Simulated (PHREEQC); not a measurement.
Part of a PHREEQC output (ion-association model with the Debye-Hückel limiting law, phreeqc.dat) (species under 1e-09 mol/kgw left out):

```
Initial solution 1.

-----------------------------Solution composition------------------------------

	Elements           Molality       Moles

	F                 3.540e-01   3.540e-01
	N(-3)             1.800e-02   1.800e-02
	S(6)              1.400e-03   1.400e-03
	Si                5.300e-02   5.300e-02

----------------------------Description of solution----------------------------

                                       pH  =   1.257      Charge balance
                                       pe  =   4.000
    Specific Conductance (µS/cm,  46°C)  = 40082
                        Density (g/cm³)  =   0.99532
                               Volume (L)  =   1.01355
                        Activity of water  =   0.997
                 Ionic strength (mol/kgw)  =   1.618e-01
                       Mass of water (kg)  =   1.000e+00
                 Total alkalinity (eq/kg)  =  -3.388e-01
                       Temperature (°C)  =  46.00
                  Electrical balance (eq)  =  -1.314e-10
 Percent error, 100*(Cat-|An|)/(Cat+|An|)  =  -0.00
                               Iterations  =  14
                                  Total H  = 1.112113e+02
                                  Total O  = 5.551184e+01

----------------------------Distribution of species----------------------------

                                               Log       Log       Log    mole V
   Species          Molality    Activity  Molality  Activity     Gamma  cm³/mol

   H+              9.041e-02   5.532e-02    -1.044    -1.257    -0.213      0.00
   H2O             5.551e+01   9.966e-01     1.744    -0.001     0.000     18.20
F             3.540e-01
   SiF6-2          5.299e-02   7.428e-03    -1.276    -2.129    -0.853     44.83
   HF              3.542e-02   3.542e-02    -1.451    -1.451     0.000     13.23
   F-              4.708e-04   2.881e-04    -3.327    -3.540    -0.213     -1.00
   HF2-            7.156e-05   4.378e-05    -4.145    -4.359    -0.213     23.02
N(-3)         1.800e-02
   NH4+            1.799e-02   1.100e-02    -1.745    -1.958    -0.213     18.58
   NH4SO4-         1.490e-05   9.118e-06    -4.827    -5.040    -0.213     42.79
S(6)          1.400e-03
   HSO4-           9.262e-04   5.667e-04    -3.033    -3.247    -0.213     41.58
   SO4-2           4.589e-04   6.432e-05    -3.338    -4.192    -0.853     17.70
   NH4SO4-         1.490e-05   9.118e-06    -4.827    -5.040    -0.213     42.79
Si            5.300e-02
   SiF6-2          5.299e-02   7.428e-03    -1.276    -2.129    -0.853     44.83
   H4SiO4          5.505e-06   5.505e-06    -5.259    -5.259     0.000     50.70

------------------------------Saturation indices-------------------------------

  Phase               SI** log IAP   log K(319 K,   1 atm)

  Chalcedony       -1.93     -5.26   -3.32  SiO2
  H2(g)           -10.62    -13.75   -3.13  H2
  H2O(g)           -1.00     -0.00    1.00  H2O
  NH3(g)          -10.74     -9.35    1.39  NH3
  O2(g)           -55.54    -58.55   -3.01  O2
  Quartz           -1.56     -5.26   -3.69  SiO2
  SiO2(a)          -2.71     -5.26   -2.55  SiO2

**For a gas, SI = log10(fugacity). Fugacity = pressure * phi / 1 atm.
  For ideal gases, phi = 1.
```

Q: What share of the S does its main species hold, and what mean charge does dissolved S carry?

A: HSO4- holds 66 % of the S; over all its species the charge per S is -1.33.

This is a speciation only: nothing precipitates in the calculation. Complexes and solids missing from the database can't appear. Constants without temperature data keep their 25 °C values here. SiF6-2 is the database's only silicon fluoride. Rows of some solids may be left out of the saturation table. The pe isn't typed and stays at its default of 4, so the indices of metals, sulfur and redox gases mean little. The printed conductance leaves out ions that have no diffusion coefficient in the database. Solids whose constants lack an enthalpy keep their 25 °C log K in the table.
